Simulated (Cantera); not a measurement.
Ignition delay

Mixture: 9.13 % C2H4, 14.4 % O2, 76.4 % N2, equivalence ratio 1.9, at 0.987 atm, adiabatic and at constant pressure. Ignition delay is the time to a rise of 400 K.

Detailed kinetics in Cantera: GRI-Mech 3.0 (53 species, 325 reactions). GRI-Mech 3.0 was tuned for natural gas; its chemistry of ethylene as a main component is partial and can be far from experiment. Where the delays flatten at high temperature, the 400 K rule measures the pace of heat release, not the induction time.

| T0 (K) | delay (ms) |
|---|---|
| 1225 | 0.352 |
| 1275 | 0.156 |
| 1325 | 0.0932 |
| 1375 | 0.0641 |
| 1425 | 0.0477 |
| 1475 | 0.0373 |
| 1525 | 0.0303 |
| 1575 | 0.0252 |

```
Item                                                    Value
--------------------------------------------------  ---------
apparent activation energy between 1475 and 1575 K  76 kJ/mol
```
